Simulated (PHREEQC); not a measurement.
Part of a PHREEQC output (ion-association model, phreeqc.dat) (species under 1e-09 mol/kgw left out):

```
Initial solution 1.

-----------------------------Solution composition------------------------------

	Elements           Molality       Moles

	F                 2.400e-01   2.400e-01
	Na                2.400e-01   2.400e-01
	P                 8.800e-02   8.800e-02

----------------------------Description of solution----------------------------

                                       pH  =   3.365      Charge balance
                                       pe  =   4.000
    Specific Conductance (µS/cm,  30°C)  = 18291
                        Density (g/cm³)  =   1.01008
                               Volume (L)  =   1.00854
                        Activity of water  =   0.991
                 Ionic strength (mol/kgw)  =   2.327e-01
                       Mass of water (kg)  =   1.000e+00
                 Total alkalinity (eq/kg)  =  -8.800e-02
                       Temperature (°C)  =  30.00
                  Electrical balance (eq)  =   4.917e-16
 Percent error, 100*(Cat-|An|)/(Cat+|An|)  =   0.00
                               Iterations  =   9
                                  Total H  = 1.112764e+02
                                  Total O  = 5.585822e+01

----------------------------Distribution of species----------------------------

                                               Log       Log       Log    mole V
   Species          Molality    Activity  Molality  Activity     Gamma  cm³/mol

   H+              5.456e-04   4.313e-04    -3.263    -3.365    -0.102      0.00
   H2O             5.551e+01   9.909e-01     1.744    -0.004     0.000     18.09
F             2.400e-01
   F-              1.216e-01   8.419e-02    -0.915    -1.075    -0.160     -0.84
   HF              5.652e-02   5.964e-02    -1.248    -1.224     0.023     12.71
   HF2-            2.703e-02   1.996e-02    -1.568    -1.700    -0.132     22.70
   NaF             7.874e-03   8.307e-03    -2.104    -2.081     0.023      7.44
Na            2.400e-01
   Na+             2.321e-01   1.715e-01    -0.634    -0.766    -0.132     -0.66
   NaF             7.874e-03   8.307e-03    -2.104    -2.081     0.023      7.44
   NaHPO4-         4.157e-06   3.056e-06    -5.381    -5.515    -0.134     51.22
P             8.800e-02
   H2PO4-          8.402e-02   6.177e-02    -1.076    -1.209    -0.134     33.82
   H3PO4           3.942e-03   4.159e-03    -2.404    -2.381     0.023     47.66
   HPO4-2          3.268e-05   9.141e-06    -4.486    -5.039    -0.553      8.31
   NaHPO4-         4.157e-06   3.056e-06    -5.381    -5.515    -0.134     51.22

------------------------------Saturation indices-------------------------------

  Phase               SI** log IAP   log K(303 K,   1 atm)

  H2(g)           -14.79    -17.90   -3.11  H2
  H2O(g)           -1.38     -0.00    1.38  H2O
  O2(g)           -52.07    -55.00   -2.93  O2

**For a gas, SI = log10(fugacity). Fugacity = pressure * phi / 1 atm.
  For ideal gases, phi = 1.
```

Task: What share of the F does its main species hold, and what mean charge does dissolved F carry?

Result: F- holds 51 % of the F; over all its species the charge per F is -0.62.

Precipitation was switched off in this run. Species that the database lacks are ignored. Rows of some solids may be left out of the saturation table. The pe isn't typed and stays at its default of 4, so the indices of metals, sulfur and redox gases mean little. The printed conductance leaves out ions that have no diffusion coefficient in the database.
